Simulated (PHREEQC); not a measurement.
Consider water at 25 °C with 2 mol/kgw H2SO4, 2.2 mol/kgw KCl and 0.18 mol/kgw MgCl2. Closed to the air; pH follows from the charge balance.

Computed with PHREEQC (Pitzer model, pitzer.dat).

**Question.** Give the saturation index SI = log(IAP/K) of Sylvite (KCl), Kainite (KMgClSO4:3H2O), Leonite (K2Mg(SO4)2:4H2O), Carnallite (KMgCl3:6H2O), Bischofite (MgCl2:6H2O), Hexahydrite (MgSO4:6H2O), before anything precipitates. Which could form?

**Answer.** Sylvite -0.49; Kainite -2.77; Leonite -1.95; Carnallite -4.37; Bischofite -4.95; Hexahydrite -2.08. All of them are undersaturated. (pH -0.97.)

In brines, pH and single-ion activities rest on the MacInnes convention.
